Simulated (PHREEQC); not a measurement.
Make-up at 80 °C: 0.16 mmol/kgw HF and 0.0041 mmol/kgw (NH4)2SiF6. Closed to the air; pH follows from the charge balance.

Computed with PHREEQC (ion-association model, phreeqc.dat).

### Question
Give the saturation index SI = log(IAP/K) of SiO2(a) (SiO2), Quartz (SiO2), Chalcedony (SiO2), before anything precipitates. Which could form?

### Answer
SiO2(a) -3.06; Quartz -2.09; Chalcedony -2.37. All of them are undersaturated. (pH 3.94.)

Away from 25 °C the constants follow the database's enthalpies or fits; those with neither stay at their 25 °C values. SiF6-2 is the database's only silicon fluoride.
